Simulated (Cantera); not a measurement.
A perfectly stirred reactor is fed with C₂H₄ : O₂ : N₂ = 1 : 3.9 : 14.6 (molar parts), at 250000 Pa; it is adiabatic with a 800 K inlet, and is followed from long to short residence time, starting on the burning branch (τ in s: 0.2, 0.05, 0.013, 0.0033, 0.00085, 0.00022, 5.6e-05, 1.4e-05, 3.7e-06).

Cantera simulation using GRI-Mech 3.0 (53 species, 325 reactions); the numbers are that mechanism's predictions, not measurements. GRI-Mech 3.0 was tuned for natural gas; its chemistry of ethylene as a main component is partial and can be far from experiment.

Task: What does this change do: inlet temperature 800 to 500 K?

Result: 
```json
[
 {"quantity": "blow-out, bracketed by the residence times tried", "before": "burning at 14.0 µs, out at 3.70 µs", "after": "burning at 56.0 µs, out at 14.0 µs"},
 {"quantity": "x(C₂H₄) at τ = 0.200 s", "before": "1.35e-7", "after": "3.34e-7"},
 {"quantity": "x(O₂) at τ = 0.200 s", "before": "0.0439", "after": "0.0445"},
 {"quantity": "x(H₂O) at τ = 0.200 s", "before": "0.0972", "after": "0.1000"},
 {"quantity": "x(CH₂) at τ = 0.200 s", "before": "6.85e-9", "after": "8.41e-9"},
 {"quantity": "x(CH₂CO) at τ = 0.200 s", "before": "3.68e-8", "after": "8.78e-8"},
 {"quantity": "x(C₂H₄) at τ = 0.850 ms", "before": "1.81e-5", "after": "2.87e-5"},
 {"quantity": "x(O₂) at τ = 0.850 ms", "before": "0.0509", "after": "0.0504"},
 {"quantity": "x(H₂O) at τ = 0.850 ms", "before": "0.0930", "after": "0.0951"},
 {"quantity": "x(CH₂) at τ = 0.850 ms", "before": "1.06e-6", "after": "1.10e-6"},
 {"quantity": "x(CH₂CO) at τ = 0.850 ms", "before": "8.86e-6", "after": "1.57e-5"}
]
```
